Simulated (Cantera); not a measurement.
## Reactions in the system Cl-Fe-H-O

Cantera with NASA thermochemical tables; ideal gases at 1 bar, condensed phases pure. Values are per mole of reaction as written; species without (g) are pure solids or liquids, kept so even where they would boil at 1 bar.

3 Cl(g) + 3 Fe(OH)2 = 2 Fe(OH)3 + FeCl3

```json
[
 {"T (K)": "573", "ΔH° (kJ)": "-713.1", "ΔS° (J/K)": "-425.7", "ΔG° (kJ)": "-469.2", "log10 K": "42.77", "condensed phases": "Fe(OH)2(s), Fe(OH)3(s), FeCl3(s)"},
 {"T (K)": "623", "ΔH° (kJ)": "-669.5", "ΔS° (J/K)": "-350.1", "ΔG° (kJ)": "-451.4", "log10 K": "37.84", "condensed phases": "Fe(OH)2(s), Fe(OH)3(s), FeCl3(l)"},
 {"T (K)": "673", "ΔH° (kJ)": "-668.7", "ΔS° (J/K)": "-349.0", "ΔG° (kJ)": "-433.9", "log10 K": "33.67", "condensed phases": "Fe(OH)2(s), Fe(OH)3(s), FeCl3(l)"},
 {"T (K)": "723", "ΔH° (kJ)": "-667.9", "ΔS° (J/K)": "-347.9", "ΔG° (kJ)": "-416.5", "log10 K": "30.09", "condensed phases": "Fe(OH)2(s), Fe(OH)3(s), FeCl3(l)"},
 {"T (K)": "773", "ΔH° (kJ)": "-667.1", "ΔS° (J/K)": "-346.7", "ΔG° (kJ)": "-399.1", "log10 K": "26.97", "condensed phases": "Fe(OH)2(s), Fe(OH)3(s), FeCl3(l)"},
 {"T (K)": "823", "ΔH° (kJ)": "-666.1", "ΔS° (J/K)": "-345.5", "ΔG° (kJ)": "-381.8", "log10 K": "24.23", "condensed phases": "Fe(OH)2(s), Fe(OH)3(s), FeCl3(l)"},
 {"T (K)": "873", "ΔH° (kJ)": "-665.1", "ΔS° (J/K)": "-344.3", "ΔG° (kJ)": "-364.5", "log10 K": "21.81", "condensed phases": "Fe(OH)2(s), Fe(OH)3(s), FeCl3(l)"},
 {"T (K)": "923", "ΔH° (kJ)": "-664.0", "ΔS° (J/K)": "-343.0", "ΔG° (kJ)": "-347.4", "log10 K": "19.66", "condensed phases": "Fe(OH)2(s), Fe(OH)3(s), FeCl3(l)"},
 {"T (K)": "973", "ΔH° (kJ)": "-662.8", "ΔS° (J/K)": "-341.8", "ΔG° (kJ)": "-330.2", "log10 K": "17.73", "condensed phases": "Fe(OH)2(s), Fe(OH)3(s), FeCl3(l)"},
 {"T (K)": "1023", "ΔH° (kJ)": "-661.4", "ΔS° (J/K)": "-340.4", "ΔG° (kJ)": "-313.2", "log10 K": "15.99", "condensed phases": "Fe(OH)2(s), Fe(OH)3(s), FeCl3(l)"}
]
```

2 Fe(OH)2 + 6 HCl(g) + 2 O3(g) = 2 FeCl3 + 5 H2O2(g)

```csv
T (K),ΔH° (kJ),ΔS° (J/K),ΔG° (kJ),log10 K,condensed phases
573,-65.4,-328.2,122.7,-11.18,"Fe(OH)2(s), FeCl3(s)"
623,22.4,-176.1,132.1,-11.08,"Fe(OH)2(s), FeCl3(l)"
673,24.1,-173.5,140.9,-10.93,"Fe(OH)2(s), FeCl3(l)"
723,25.8,-171.1,149.5,-10.80,"Fe(OH)2(s), FeCl3(l)"
773,27.4,-168.9,158.0,-10.68,"Fe(OH)2(s), FeCl3(l)"
823,29.0,-166.9,166.4,-10.56,"Fe(OH)2(s), FeCl3(l)"
873,30.6,-165.1,174.7,-10.45,"Fe(OH)2(s), FeCl3(l)"
923,32.1,-163.4,182.9,-10.35,"Fe(OH)2(s), FeCl3(l)"
973,33.7,-161.7,191.0,-10.25,"Fe(OH)2(s), FeCl3(l)"
1023,35.2,-160.2,199.1,-10.16,"Fe(OH)2(s), FeCl3(l)"
```

3 HCl(g) + 3 O(g) + 6 Fe(OH)2 = 5 Fe(OH)3 + FeCl3(g)

```
T (K)  ΔH° (kJ)  ΔS° (J/K)  ΔG° (kJ)  log10 K
-----  --------  ---------  --------  -------
573     -1466.3     -764.1   -1028.5    93.75
623     -1468.1     -767.2    -990.2    83.02
673     -1469.6     -769.4    -951.8    73.87
723     -1470.7     -771.0    -913.2    65.98
773     -1471.5     -772.1    -874.7    59.10
823     -1472.1     -772.9    -836.0    53.06
873     -1472.5     -773.3    -797.4    47.71
923     -1472.6     -773.5    -758.7    42.94
973     -1472.5     -773.3    -720.0    38.65
1023    -1472.1     -772.9    -681.4    34.79
```
